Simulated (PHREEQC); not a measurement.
Solution (25 °C): 0.0013 mol/kgw HF, 0.0001 mol/kgw (CH3)4NF and 6.9e-05 mol/kgw H4SiO4. Closed to the air; pH follows from the charge balance.

All values are PHREEQC results (ion-association model, phreeqc.dat), not measurements.

| quantity | before | after |
|---|---|---|
| pH | 3.21 | 2.99 |
| ionic strength (mol/kgw) | 0.000738 | 0.00118 |
| F- (mol/kgw) | 0.000730 | 0.000553 |
| HF (mol/kgw) | 0.000654 | 0.000825 |
| HF2- (mol/kgw) | 1.83e-6 | 1.75e-6 |

Q: Name the change that produced these shifts.
A) temperature from 25 to 60 °C
B) 0.0007 mol/kgw H3PO4 added
C) H4SiO4 left out
D) H4SiO4 from 6.9e-05 to 6.21e-05 mol/kgw
E) temperature from 25 to 75 °C

A: B, 0.0007 mol/kgw H3PO4 added

This is a speciation only: nothing precipitates in the calculation. (CH3)4N+ isn't in the database: it is added as a free cation with an ion size of 4 Å. SiF6-2 is the database's only silicon fluoride.
